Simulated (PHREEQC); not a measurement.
Dissolve 0.011 mol/kgw H3PO4, 0.13 mol/kgw NaF and 0.091 mol/kgw NaCl at 20 °C. Closed to the air; pH follows from the charge balance.

Computed with PHREEQC (ion-association model, phreeqc.dat).

Each row changes one thing in this solution. This is a speciation only: nothing precipitates in the calculation.

| case | pH | ionic strength (mol/kgw) | Na+ (mol/kgw) | HPO4-2 (mol/kgw) | NaHPO4- (mol/kgw) |
|---|---|---|---|---|---|
| as made | 4.11 | 0.214 | 0.214 | 2.16e-5 | 2.65e-6 |
| NaCl left out | 4.16 | 0.126 | 0.126 | 2.08e-5 | 1.79e-6 |
| NaCl from 0.091 to 0.182 mol/kgw | 4.08 | 0.303 | 0.303 | 2.18e-5 | 3.39e-6 |
| NaCl from 0.091 to 0.1 mol/kgw | 4.11 | 0.223 | 0.223 | 2.16e-5 | 2.73e-6 |
| temperature from 20 to 75 °C | 4.57 | 0.215 | 0.215 | 8.96e-5 | 9.69e-6 |
| temperature from 20 to 30 °C | 4.20 | 0.214 | 0.214 | 2.81e-5 | 3.39e-6 |
| NaF from 0.13 to 0.117 mol/kgw | 4.05 | 0.202 | 0.202 | 1.86e-5 | 2.20e-6 |
| diluted 10-fold with water | 4.16 | 0.0221 | 0.0220 | 1.43e-6 | 3.51e-8 |
| NaF replaced by Na2CO3 at the same molality | 10.32 | 0.355 | 0.292 | 0.00907 | 0.00129 |

Complexes and solids missing from the database can't appear. Constants without temperature data keep their 25 °C values here.
